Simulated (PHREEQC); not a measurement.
Dissolve 0.1 mol/kgw Cu(BF4)2, 0.00145 mol/kgw H2SO4 and 0.12 mol/kgw Na2SO4 at 73 °C. Closed to the air; pH follows from the charge balance.

Computed with PHREEQC (ion-association model, wateq4f.dat).

**Question.** Give the saturation index SI = log(IAP/K) of CuF2:2H2O (CuF2:2H2O), Chalcanthite (CuSO4:5H2O), Mirabilite (Na2SO4:10H2O), before anything precipitates. Which could form?

**Answer.** CuF2:2H2O -1.85; Chalcanthite -1.35; Mirabilite -4.45. All of them are undersaturated. (pH 2.87.)

Away from 25 °C the constants follow the database's enthalpies or fits; those with neither stay at their 25 °C values. Real BF4- forms and hydrolyses slowly; the run takes it at equilibrium.
